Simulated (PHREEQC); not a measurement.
Part of a PHREEQC output (ion-association model, wateq4f.dat) (species under 1e-09 mol/kgw left out):

```
Initial solution 1.

-----------------------------Solution composition------------------------------

	Elements           Molality       Moles

	Cl                3.600e-03   3.600e-03
	I                 6.700e-03   6.700e-03
	N(-3)             1.300e-03   1.300e-03
	Pb                1.800e-03   1.800e-03

----------------------------Description of solution----------------------------

                                       pH  =   2.308      Charge balance
                                       pe  =   4.000
                        Activity of water  =   1.000
                 Ionic strength (mol/kgw)  =   1.090e-02
                       Mass of water (kg)  =   1.000e+00
                 Total alkalinity (eq/kg)  =  -5.400e-03
                       Temperature (°C)  =  25.00
                  Electrical balance (eq)  =   5.193e-11
 Percent error, 100*(Cat-|An|)/(Cat+|An|)  =   0.00
                               Iterations  =   9
                                  Total H  = 1.110230e+02
                                  Total O  = 5.550622e+01

----------------------------Distribution of species----------------------------

                                               Log       Log       Log    mole V
   Species          Molality    Activity  Molality  Activity     Gamma  cm³/mol

   H+              5.400e-03   4.917e-03    -2.268    -2.308    -0.041      0.00
   H2O             5.551e+01   9.997e-01     1.744    -0.000     0.000     18.07
Cl            3.600e-03
   Cl-             3.489e-03   3.128e-03    -2.457    -2.505    -0.047     (0)
   PbCl+           1.103e-04   9.906e-05    -3.958    -4.004    -0.047     (0)
   PbCl2           4.899e-07   4.911e-07    -6.310    -6.309     0.001     (0)
   PbCl3-          1.358e-09   1.220e-09    -8.867    -8.914    -0.047     (0)
I             6.700e-03
   I-              6.193e-03   5.564e-03    -2.208    -2.255    -0.047     (0)
   PbI+            4.291e-04   3.854e-04    -3.367    -3.414    -0.047     (0)
   PbI2            3.892e-05   3.902e-05    -4.410    -4.409     0.001     (0)
N(-3)         1.300e-03
   NH4+            1.300e-03   1.168e-03    -2.886    -2.933    -0.047     (0)
Pb            1.800e-03
   Pb+2            1.221e-03   7.954e-04    -2.913    -3.099    -0.186     (0)
   PbI+            4.291e-04   3.854e-04    -3.367    -3.414    -0.047     (0)
   PbCl+           1.103e-04   9.906e-05    -3.958    -4.004    -0.047     (0)
   PbI2            3.892e-05   3.902e-05    -4.410    -4.409     0.001     (0)
   PbCl2           4.899e-07   4.911e-07    -6.310    -6.309     0.001     (0)
   PbOH+           3.510e-09   3.153e-09    -8.455    -8.501    -0.047     (0)
   PbCl3-          1.358e-09   1.220e-09    -8.867    -8.914    -0.047     (0)

------------------------------Saturation indices-------------------------------

  Phase               SI** log IAP   log K(298 K,   1 atm)

  Cotunnite        -3.34     -8.11   -4.77  PbCl2
  H2(g)           -12.62    -15.77   -3.15  H2
  H2O(g)           -1.51     -0.00    1.51  H2O
  Litharge        -11.20      1.52   12.72  PbO
  Massicot        -11.39      1.52   12.91  PbO
  Minium          -56.52     17.17   73.69  Pb3O4
  NH3(g)          -11.64     -9.87    1.77  NH3
  O2(g)           -57.95    -60.85   -2.89  O2
  Pb(OH)2          -6.63      1.52    8.15  Pb(OH)2
  Pb2O(OH)2       -23.17      3.03   26.20  PbO:Pb(OH)2
  Pb2O3           -45.39     15.65   61.04  Pb2O3
  PbI2              0.46     -7.61   -8.07  PbI2
  PbMetal         -15.37    -11.10    4.27  Pb
  PbO:0.3H2O      -11.46      1.52   12.98  PbO:0.33H2O
  Plattnerite     -35.17     14.13   49.30  PbO2

**For a gas, SI = log10(fugacity). Fugacity = pressure * phi / 1 atm.
  For ideal gases, phi = 1.
```

Problem. What share of the Pb does its main species hold, and what mean charge does dissolved Pb carry?

Solution. Pb+2 holds 68 % of the Pb; over all its species the charge per Pb is 1.66.

No solid was allowed to form. The solution is supersaturated, for example in PbI2, so a real one may precipitate; this is no full list. Rows of some solids may be left out of the saturation table. The pe isn't typed and stays at its default of 4, so the indices of metals, sulfur and redox gases mean little.
